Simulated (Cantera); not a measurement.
What does this Cantera script print?

```python
import numpy as np
import cantera as ct

gas = ct.Solution("gri30.yaml")
gas.TPX = 1150, 100000, {'CH3OH': 0.004, 'O2': 0.0093, 'N2': 1}
inlet = ct.Reservoir(gas, clone=True)

reactor = ct.IdealGasConstPressureReactor(gas, energy="off", clone=False)
exhaust = ct.Reservoir(gas, clone=True)
tau = [4.4, 2.1, 0.98, 0.46, 0.22, 0.1, 0.049, 0.023, 0.011, 0.0052][0]
for a, b in ((inlet, reactor), (reactor, exhaust)):
    ct.MassFlowController(a, b, mdot=lambda t: reactor.mass / tau)
net = ct.ReactorNet([reactor])
show = ['CH3OH', 'O2', 'HO2', 'H2O', 'H2O2', 'CH2CO', 'H']

rows = []
print(f"{'tau/s':>10s}{'T/K':>9s}" + "".join(f"{s:>11s}" for s in show))
for tau in [4.4, 2.1, 0.98, 0.46, 0.22, 0.1, 0.049, 0.023, 0.011, 0.0052]:
    net.initial_time = 0.0
    net.advance(30 * tau)
    before = gas.X
    net.advance(40 * tau)
    drift = np.max(np.abs(gas.X - before) / (gas.X + 1e-9))
    rows.append([gas.T, *gas[show].X, drift])
    print(f"{tau:10.3e}{gas.T:9.1f}" + "".join(f"{x:11.3e}" for x in gas[show].X))
```

It prints:

```
     tau/s      T/K      CH3OH         O2        HO2        H2O       H2O2      CH2CO          H
 4.400e+00   1150.0  1.622e-06  3.281e-03  6.367e-07  7.867e-03  1.357e-08  2.735e-13  4.724e-07
 2.100e+00   1150.0  2.498e-06  3.301e-03  8.939e-07  7.859e-03  2.204e-08  1.129e-12  9.407e-07
 9.800e-01   1150.0  3.799e-06  3.335e-03  1.216e-06  7.847e-03  3.529e-08  4.721e-12  1.888e-06
 4.600e-01   1150.0  5.644e-06  3.388e-03  1.593e-06  7.827e-03  5.401e-08  1.873e-11  3.699e-06
 2.200e-01   1150.0  8.214e-06  3.468e-03  2.030e-06  7.796e-03  7.826e-08  6.850e-11  6.939e-06
 1.000e-01   1150.0  1.234e-05  3.602e-03  2.620e-06  7.739e-03  1.110e-07  2.581e-10  1.297e-05
 4.900e-02   1150.0  6.609e-04  6.864e-03  2.627e-05  4.114e-03  9.822e-06  8.180e-10  7.774e-07
 2.300e-02   1150.0  1.310e-03  7.567e-03  3.642e-05  2.898e-03  1.937e-05  7.269e-10  6.278e-07
 1.100e-02   1150.0  2.201e-03  8.239e-03  4.286e-05  1.660e-03  2.680e-05  3.452e-10  4.847e-07
 5.200e-03   1150.0  3.947e-03  9.177e-03  3.741e-07  3.171e-07  1.689e-09  4.730e-15  3.007e-10
```

Computed with Cantera and GRI-Mech 3.0 (53 species, 325 reactions). GRI-Mech 3.0 was tuned for natural gas; its chemistry of methanol as a main component is partial and can be far from experiment.
